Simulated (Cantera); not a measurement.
Source: NASA polynomial tables (part measured, part estimated), evaluated in Cantera. Values are per mole of reaction as written; species without (g) are pure solids or liquids, kept so even where they would boil at 1 bar.

**Question.** Between 975 and 1875 K, where is each reaction favourable under standard conditions?
- 2 SrO + 2 HF(g) ⇌ 2 OH(g) + F2(g) + 2 Sr
- 6 HF(g) + 3 Sr + O3(g) ⇌ 3 H2O(g) + 3 SrF2
- SrO + H2O(g) ⇌ 2 OH(g) + Sr

**Answer.** 
- 2 SrO + 2 HF(g) ⇌ 2 OH(g) + F2(g) + 2 Sr: ΔG° is 1595 kJ at 975 K and 1392 kJ at 1875 K; it stays positive (K < 1). ΔH° is 1814 kJ and ΔS° 225 J/K at 1875 K.
- 6 HF(g) + 3 Sr + O3(g) ⇌ 3 H2O(g) + 3 SrF2: ΔG° is -2279 kJ at 975 K and -1756 kJ at 1875 K; it stays negative (K > 1). ΔH° is -2690 kJ and ΔS° -498 J/K at 1875 K.
- SrO + H2O(g) ⇌ 2 OH(g) + Sr: ΔG° is 737 kJ at 975 K and 569 kJ at 1875 K; it stays positive (K < 1). ΔH° is 918 kJ and ΔS° 186 J/K at 1875 K.
